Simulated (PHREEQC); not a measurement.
PHREEQC input (ion-association model, wateq4f.dat):

```
SOLUTION 1
  temp 25
  units mol/kgw
  pH 7 charge
  S(6) 0.22
  Ni 0.22
  As(5) 0.0046
  Cl 0.0126
  Na 0.011
END
```

Output (species under 1e-10 mol/kgw left out):

```
Initial solution 1.

-----------------------------Solution composition------------------------------

	Elements           Molality       Moles

	As(5)             4.600e-03   4.600e-03
	Cl                1.260e-02   1.260e-02
	Na                1.100e-02   1.100e-02
	Ni                2.200e-01   2.200e-01
	S(6)              2.200e-01   2.200e-01

----------------------------Description of solution----------------------------

                                       pH  =   2.902      Charge balance
                                       pe  =   4.000
                        Activity of water  =   0.994
                 Ionic strength (mol/kgw)  =   4.249e-01
                       Mass of water (kg)  =   1.000e+00
                 Total alkalinity (eq/kg)  =  -6.200e-03
                       Temperature (°C)  =  25.00
                  Electrical balance (eq)  =  -4.080e-15
 Percent error, 100*(Cat-|An|)/(Cat+|An|)  =  -0.00
                               Iterations  =  10
                                  Total H  = 1.110278e+02
                                  Total O  = 5.640462e+01

----------------------------Distribution of species----------------------------

                                               Log       Log       Log    mole V
   Species          Molality    Activity  Molality  Activity     Gamma  cm³/mol

   H+              1.627e-03   1.253e-03    -2.789    -2.902    -0.114      0.00
   H2O             5.551e+01   9.940e-01     1.744    -0.003     0.000     18.07
As(5)         4.600e-03
   H2AsO4-         3.946e-03   2.883e-03    -2.404    -2.540    -0.136     (0)
   H3AsO4          6.535e-04   7.206e-04    -3.185    -3.142     0.042     (0)
   HAsO4-2         5.586e-07   1.593e-07    -6.253    -6.798    -0.545     (0)
Cl            1.260e-02
   Cl-             1.178e-02   7.719e-03    -1.929    -2.112    -0.184     (0)
   NiCl+           7.882e-04   5.760e-04    -3.103    -3.240    -0.136     (0)
   NiCl2           1.464e-05   1.614e-05    -4.835    -4.792     0.042     (0)
Na            1.100e-02
   Na+             9.901e-03   7.054e-03    -2.004    -2.152    -0.147     (0)
   NaSO4-          1.099e-03   7.707e-04    -2.959    -3.113    -0.154     (0)
Ni            2.200e-01
   NiSO4           1.145e-01   1.263e-01    -0.941    -0.899     0.042     (0)
   Ni+2            1.042e-01   2.970e-02    -0.982    -1.527    -0.545     (0)
   NiCl+           7.882e-04   5.760e-04    -3.103    -3.240    -0.136     (0)
   Ni(SO4)2-2      5.184e-04   1.478e-04    -3.285    -3.830    -0.545     (0)
   NiCl2           1.464e-05   1.614e-05    -4.835    -4.792     0.042     (0)
   NiOH+           4.453e-09   3.254e-09    -8.351    -8.488    -0.136     (0)
S(6)          2.200e-01
   NiSO4           1.145e-01   1.263e-01    -0.941    -0.899     0.042     (0)
   SO4-2           9.946e-02   2.180e-02    -1.002    -1.662    -0.659     (0)
   HSO4-           3.920e-03   2.655e-03    -2.407    -2.576    -0.169     (0)
   NaSO4-          1.099e-03   7.707e-04    -2.959    -3.113    -0.154     (0)
   Ni(SO4)2-2      5.184e-04   1.478e-04    -3.285    -3.830    -0.545     (0)

------------------------------Saturation indices-------------------------------

  Phase               SI** log IAP   log K(298 K,   1 atm)

  As2O5(cr)       -14.50     -6.28    8.23  As2O5
  Bunsenite        -8.18      4.27   12.45  NiO
  H2(g)           -13.80    -16.95   -3.15  H2
  H2O(g)           -1.51     -0.00    1.51  H2O
  Halite           -5.85     -4.26    1.58  NaCl
  Mirabilite       -4.88     -5.99   -1.11  Na2SO4:10H2O
  Morenosite       -0.85     -3.21   -2.36  NiSO4:7H2O
  Ni(OH)2          -6.53      4.27   10.80  Ni(OH)2
  Ni3(AsO4)2:8H2O -10.18    -35.69  -25.51  Ni3(AsO4)2:8H2O
  Ni4(OH)6SO4     -22.37      9.63   32.00  Ni4(OH)6SO4
  O2(g)           -55.58    -58.48   -2.89  O2
  Retgersite       -1.16     -3.20   -2.04  NiSO4:6H2O
  Thenardite       -5.79     -5.96   -0.18  Na2SO4

**For a gas, SI = log10(fugacity). Fugacity = pressure * phi / 1 atm.
  For ideal gases, phi = 1.
```

No solid was allowed to form. The database has no arsenate complexes of Ni. Rows of some solids may be left out of the saturation table. The pe isn't typed and stays at its default of 4, so the indices of metals, sulfur and redox gases mean little.
